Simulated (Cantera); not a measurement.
Input (Python, Cantera) and output of one run.

```python
import numpy as np
import cantera as ct

gas_names = """
    C CF CF2 CF3 CF4 C2 C2F2 C2F4 C3 C4 C5 F F2
""".split()
cond_names = """
    C(gr)
""".split()


# ... load() reads the species with a 1 bar reference pressure and builds the phases ...
atoms = {
    'CF4': {'C': 1, 'F': 4},
}
top_T = {'C(gr)': 4500}  # K; cautious upper limits of use, not melting points


# ... equilibrate(T, P, feed) seeds the gas with the atoms and calls Mixture.equilibrate('TP', solver="vcs", rtol=1e-11, max_steps=5000) ...
results = []
feed = {'CF4': 1}  # mol
T = 2275  # K
P = 45000  # Pa
mix = equilibrate(T, P, feed)
results.append((T, P, feed, dict(zip(mix.species_names, mix.species_moles))))
print(gas.report(threshold=1e-06))
for i in range(1, mix.n_phases):
    print(f"{mix.phase(i).name:16s} {mix.phase_moles(i):12.5e} mol")
```

Output:

```
       temperature   2275 K
          pressure   45000 Pa
           density   0.19925 kg/m^3
  mean mol. weight   83.754 kg/kmol
   phase of matter   gas

                          1 kg             1 kmol
                     ---------------   ---------------
          enthalpy       -8.1443e+06       -6.8212e+08  J
   internal energy       -8.3702e+06       -7.0104e+08  J
           entropy            5268.2        4.4124e+05  J/K
    Gibbs function        -2.013e+07       -1.6859e+09  J
 heat capacity c_p            1207.6        1.0114e+05  J/K
 heat capacity c_v            1108.4             92830  J/K

                      mass frac. Y      mole frac. X     chem. pot. / RT
                     ---------------   ---------------   ---------------
                CF        8.3315e-06        2.2503e-05           -28.312
               CF2          0.012268          0.020547           -50.093
               CF3         0.0058786          0.007135           -71.873
               CF4           0.97089           0.92399           -93.654
              C2F4        1.5088e-06        1.2635e-06           -100.19
                 F          0.010956          0.048299            -21.78
                F2        6.4918e-07        1.4309e-06           -43.561
     [   +6 minor]        1.7539e-08        2.3993e-08

C(gr)             0.00000e+00 mol
```

Method: chemical equilibrium by Gibbs-energy minimisation in Cantera with the NASA 1993 tables (ideal gas, pure condensed phases). Gases not in the tables: C2F6 and larger saturated fluorocarbons.
